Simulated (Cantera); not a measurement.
**Adiabatic ignition**

An adiabatic, constant-volume homogeneous reactor starts with 3.71 % CH₄, 0.556 % CO, 17.1 % O₂, 78.6 % N₂, at 1800 K and 10.0 bar.

Computed with Cantera and GRI-Mech 3.0 (53 species, 325 reactions).

```
t (s)     T (K)  P (bar)     x CH₄     x CO    x O₂      x NO   x H₂O₂    x CH₂O
--------  -----  -------  --------  -------  ------  --------  -------  --------
2.00e-6    1800    10.00    0.0370  0.00556   0.171  9.15e-12  1.02e-7   1.49e-5
5.70e-6    1801     10.0    0.0364  0.00558   0.171  7.24e-11  3.63e-7  0.000188
1.62e-5    2324     13.2  0.000443   0.0346   0.110   2.56e-6  1.34e-6  0.000198
4.62e-5    2717     15.2    <1e-12  0.00353  0.0917   0.00104  8.70e-7  1.96e-11
0.000132   2712     15.1    <1e-12  0.00348  0.0904   0.00366  8.56e-7  1.90e-11
0.000375   2700     15.0    <1e-12  0.00336  0.0877   0.00921  8.26e-7  1.78e-11
0.00107    2685     15.0    <1e-12  0.00322  0.0843    0.0163  7.88e-7  1.63e-11
0.00304    2678     14.9    <1e-12  0.00316  0.0830    0.0191  7.73e-7  1.57e-11
0.00866    2678     14.9    <1e-12  0.00316  0.0829    0.0192  7.72e-7  1.57e-11
0.0247     2678     14.9    <1e-12  0.00316  0.0829    0.0192  7.72e-7  1.57e-11
0.0702     2678     14.9    <1e-12  0.00316  0.0829    0.0192  7.72e-7  1.57e-11
0.200      2678     14.9    <1e-12  0.00316  0.0829    0.0192  7.72e-7  1.57e-11
```
x: mole fraction; the columns are a selection and need not sum to one.

- time of steepest temperature rise = 16.1 µs
- temperature at 0.200 s = 2678 K
- equilibrium temperature = 2678 K
- x(CH₄) at 0.200 s = <1e-12 (gas-phase equilibrium <1e-12)
- x(CO) at 0.200 s = 0.00316 (gas-phase equilibrium 0.00316)
- x(O₂) at 0.200 s = 0.0829 (gas-phase equilibrium 0.0829)
